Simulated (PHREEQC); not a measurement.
PHREEQC input (ion-association model, wateq4f.dat):

```
SOLUTION_SPECIES
  PO4-3 + 3H+ = H3PO4  # constants of phreeqc.dat
    -log_k 21.721
    -delta_h -10.1 kJ
SOLUTION 1
  temp 25
  units mmol/kgw
  pH 7 charge
  P 22
  Na 22
  C(4) 1 CO2(g) -3.5
END
```

Output:

```
Initial solution 1.

-----------------------------Solution composition------------------------------

	Elements           Molality       Moles

	C(4)              1.095e-05   1.095e-05  Equilibrium with CO2(g)
	Na                2.200e-02   2.200e-02
	P                 2.200e-02   2.200e-02

----------------------------Description of solution----------------------------

                                       pH  =   4.633      Charge balance
                                       pe  =   4.000
                        Activity of water  =   0.999
                 Ionic strength (mol/kgw)  =   2.211e-02
                       Mass of water (kg)  =   1.000e+00
                 Total alkalinity (eq/kg)  =  -1.563e-16
                       Total CO2 (mol/kg)  =   1.095e-05
                       Temperature (°C)  =  25.00
                  Electrical balance (eq)  =   4.229e-16
 Percent error, 100*(Cat-|An|)/(Cat+|An|)  =   0.00
                               Iterations  =  10
                                  Total H  = 1.110564e+02
                                  Total O  = 5.559424e+01

----------------------------Distribution of species----------------------------

                                               Log       Log       Log    mole V
   Species          Molality    Activity  Molality  Activity     Gamma  cm³/mol

   H+              2.631e-05   2.331e-05    -4.580    -4.633    -0.053      0.00
   OH-             4.983e-10   4.292e-10    -9.303    -9.367    -0.065     (0)
   H2O             5.551e+01   9.993e-01     1.744    -0.000     0.000     18.07
C(4)          1.095e-05
   CO2             1.071e-05   1.077e-05    -4.970    -4.968     0.002     (0)
   HCO3-           2.357e-07   2.053e-07    -6.628    -6.688    -0.060     (0)
   NaHCO3          2.192e-09   2.203e-09    -8.659    -8.657     0.002     (0)
   CO3-2           7.180e-13   4.131e-13   -12.144   -12.384    -0.240     (0)
   NaCO3-          1.685e-13   1.468e-13   -12.773   -12.833    -0.060     (0)
H(0)          7.651e-21
   H2              3.826e-21   3.845e-21   -20.417   -20.415     0.002     (0)
Na            2.200e-02
   Na+             2.200e-02   1.908e-02    -1.658    -1.719    -0.062     (0)
   NaHPO4-         2.165e-06   1.886e-06    -5.665    -5.725    -0.060     (0)
   NaHCO3          2.192e-09   2.203e-09    -8.659    -8.657     0.002     (0)
   NaCO3-          1.685e-13   1.468e-13   -12.773   -12.833    -0.060     (0)
O(0)          0.000e+00
   O2              0.000e+00   0.000e+00   -51.553   -51.550     0.002     (0)
P             2.200e-02
   H2PO4-          2.184e-02   1.902e-02    -1.661    -1.721    -0.060     (0)
   HPO4-2          8.886e-05   5.068e-05    -4.051    -4.295    -0.244     (0)
   H3PO4           6.495e-05   6.528e-05    -4.187    -4.185     0.002     (0)
   NaHPO4-         2.165e-06   1.886e-06    -5.665    -5.725    -0.060     (0)
   PO4-3           3.467e-12   9.804e-13   -11.460   -12.009    -0.549     (0)

------------------------------Saturation indices-------------------------------

  Phase               SI** log IAP   log K(298 K,   1 atm)

  CO2(g)           -3.50     -4.97   -1.47  CO2
  H2(g)           -17.27    -20.42   -3.15  H2
  H2O(g)           -1.51     -0.00    1.51  H2O
  Nahcolite        -7.86     -8.41   -0.55  NaHCO3
  Natron          -14.51    -15.83   -1.31  Na2CO3:10H2O
  O2(g)           -48.66    -51.55   -2.89  O2
  Thermonatrite   -15.95    -15.82    0.12  Na2CO3:H2O
  Trona           -23.44    -24.23   -0.80  NaHCO3:Na2CO3:2H2O

**For a gas, SI = log10(fugacity). Fugacity = pressure * phi / 1 atm.
  For ideal gases, phi = 1.
```

Precipitation was switched off in this run. Species that the database lacks are ignored. H3PO4, which wateq4f.dat lacks, is added to it with the constant of phreeqc.dat. Rows of some solids may be left out of the saturation table. The pe isn't typed and stays at its default of 4, so the indices of metals, sulfur and redox gases mean little.
